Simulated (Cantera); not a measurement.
Input (Python, Cantera) and output of one run.

```python
import numpy as np
import cantera as ct

gas_names = """
    C CF CF2 CF3 CF4 C2 C2F2 C2F4 C3 C4 C5 F F2
""".split()
cond_names = """
    C(gr)
""".split()


def load(file, names, dense=False):
    # The tables refer to 1 bar. Condensed volumes are neglected.
    table = {s.name: s for s in ct.Species.list_from_file(file)}
    out = []
    for n in names:
        d = dict(table[n].input_data)
        d["thermo"] = dict(d["thermo"], **{"reference-pressure": 1e5})
        if dense:
            d["equation-of-state"] = {"model": "constant-volume", "density": "1e6 g/cm^3"}
        out.append(ct.Species.from_dict(d))
    return out


gas = ct.Solution(thermo="ideal-gas", species=load("nasa_gas.yaml", gas_names))
cond = {s.name: ct.Solution(thermo="fixed-stoichiometry", species=[s], name=s.name)
        for s in load("nasa_condensed.yaml", cond_names, dense=True)}
atoms = {
    'C2F6': {'C': 2, 'F': 6},
    'F2': {'F': 2},
}
top_T = {'C(gr)': 4500}  # K; cautious upper limits of use, not melting points


def equilibrate(T, P, feed):
    n = {}
    for name, mol in feed.items():
        for a, k in atoms[name].items():
            n[a] = n.get(a, 0.0) + k * mol
    gas.TPX = T, P, n
    mass = sum(n.values()) * gas.mean_molecular_weight
    gas.equilibrate("TP")
    valid = [c for c in cond.values() if c.min_temp <= T <= top_T.get(c.name, c.max_temp)]
    mix = ct.Mixture([(gas, mass / gas.mean_molecular_weight)] + [(c, 0.0) for c in valid])
    mix.T, mix.P = T, P
    mix.equilibrate("TP", solver="vcs", rtol=1e-11, max_steps=5000)
    return mix


results = []
feed = {'C2F6': 1, 'F2': 0.44}  # mol
P = 3300  # Pa
for T in [1523, 1623, 1723, 1823, 1923, 2023, 2123]:
    mix = equilibrate(T, P, feed)
    results.append((T, P, feed, dict(zip(mix.species_names, mix.species_moles))))

top = {s: max(r[3][s] / sum(r[3][g] for g in gas_names) for r in results) for s in gas_names}
cols = sorted((s for s in top if top[s] > 0.0001), key=lambda s: -top[s])[:8]
seen = [c for c in cond_names if any(r[3].get(c, 0) > 1e-12 for r in results)]
print("log10 of partial pressures in bar; condensed amounts in mol")
print(f"{'T/K':>10s}" + "".join(f"{s[:9]:>10s}" for s in cols + seen))
for T, P, feed, n in results:
    ng = sum(n[g] for g in gas_names)
    print(f"{T:10.4g}" + "".join(f"{np.log10(max(n[s] / ng * P / 1e5, 1e-99)):10.3f}" for s in cols)
          + "".join(f"{n.get(c, 0):10.4g}" for c in seen))
```

Output:

```
log10 of partial pressures in bar; condensed amounts in mol
       T/K       CF4       CF2         F       CF3        CF     C(gr)
      1523    -1.482    -4.963    -5.909    -5.496    -9.603    0.2797
      1623    -1.482    -4.374    -5.240    -5.017    -8.580    0.2788
      1723    -1.484    -3.856    -4.649    -4.596    -7.677    0.2763
      1823    -1.489    -3.397    -4.123    -4.224    -6.875    0.2697
      1923    -1.500    -2.991    -3.654    -3.897    -6.159     0.254
      2023    -1.525    -2.634    -3.234    -3.614    -5.519    0.2207
      2123    -1.577    -2.325    -2.862    -3.380    -4.947    0.1556
```

Method: chemical equilibrium by Gibbs-energy minimisation in Cantera with the NASA 1993 tables (ideal gas, pure condensed phases). The feed counts by its element totals alone. The tables' values for C2F4 are old estimates; treat these amounts as uncertain. Gases not in the tables: C2F6 and larger saturated fluorocarbons.
